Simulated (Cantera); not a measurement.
Standard-state values (1 bar) from the NASA 1993 polynomials, evaluated with Cantera. Values are per mole of reaction as written; species without (g) are pure solids or liquids, kept so even where they would boil at 1 bar. TiO: taken at fixed stoichiometry.

Between 625 and 1225 K, where is each reaction favourable under standard conditions?
- 4 TiCl₃(g) + 2 TiO = O₂(g) + 6 TiCl₂
- 3 Cl₂(g) + 2 TiO = 2 TiCl₃(g) + 2 O(g)


- 4 TiCl₃(g) + 2 TiO = O₂(g) + 6 TiCl₂: ΔG° is 520 kJ at 625 K and 837 kJ at 1225 K; it stays positive (K < 1). ΔH° is 224 kJ and ΔS° -501 J/K at 1225 K.
- 3 Cl₂(g) + 2 TiO = 2 TiCl₃(g) + 2 O(g): ΔG° is 369 kJ at 625 K and 240 kJ at 1225 K; it stays positive (K < 1). ΔH° is 497 kJ and ΔS° 210 J/K at 1225 K.
